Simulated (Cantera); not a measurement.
## Dilute partial oxidation

A perfectly stirred reactor is fed with 1.96 % C2H6, 0.244 % O2, 97.8 % N2, at 18.8 atm; it is held at 1575 K, and followed from long to short residence time.

Model: GRI-Mech 3.0 (53 species, 325 reactions), integrated in Cantera. GRI-Mech 3.0 stops at C3 and has no aromatics, soot or wall deposition, so with more carbon than oxygen in the feed, carbon stays in small species such as C2H2 where larger ones or solid carbon would form. The pressure lies above the range GRI-Mech 3.0 was tuned for (to about 10 atm).

```json
[
 {"τ (s)": "11", "x C2H6": "3.66e-6", "x O2": "4.76e-7", "x CH2O": "6.71e-9", "x C2H4": "0.00108", "x CH2CO": "1.01e-7"},
 {"τ (s)": "4.2", "x C2H6": "4.27e-6", "x O2": "1.25e-6", "x CH2O": "1.56e-8", "x C2H4": "0.00106", "x CH2CO": "2.04e-7"},
 {"τ (s)": "1.6", "x C2H6": "5.92e-6", "x O2": "3.27e-6", "x CH2O": "3.90e-8", "x C2H4": "0.00102", "x CH2CO": "4.22e-7"},
 {"τ (s)": "0.64", "x C2H6": "9.87e-6", "x O2": "8.09e-6", "x CH2O": "9.64e-8", "x C2H4": "0.000959", "x CH2CO": "8.60e-7"},
 {"τ (s)": "0.25", "x C2H6": "1.94e-5", "x O2": "1.97e-5", "x CH2O": "2.43e-7", "x C2H4": "0.000899", "x CH2CO": "1.86e-6"},
 {"τ (s)": "0.098", "x C2H6": "4.03e-5", "x O2": "4.42e-5", "x CH2O": "5.79e-7", "x C2H4": "0.000899", "x CH2CO": "4.09e-6"},
 {"τ (s)": "0.038", "x C2H6": "8.21e-5", "x O2": "8.72e-5", "x CH2O": "1.25e-6", "x C2H4": "0.00103", "x CH2CO": "9.04e-6"},
 {"τ (s)": "0.015", "x C2H6": "0.000157", "x O2": "0.000149", "x CH2O": "2.38e-6", "x C2H4": "0.00134", "x CH2CO": "1.89e-5"},
 {"τ (s)": "0.0058", "x C2H6": "0.000294", "x O2": "0.000233", "x CH2O": "4.26e-6", "x C2H4": "0.00189", "x CH2CO": "3.79e-5"},
 {"τ (s)": "0.0023", "x C2H6": "0.000534", "x O2": "0.000343", "x CH2O": "7.35e-6", "x C2H4": "0.00271", "x CH2CO": "6.93e-5"},
 {"τ (s)": "0.00089", "x C2H6": "0.000999", "x O2": "0.000500", "x CH2O": "1.30e-5", "x C2H4": "0.00395", "x CH2CO": "0.000119"}
]
```
x: mole fraction; the columns are a selection and need not sum to one.
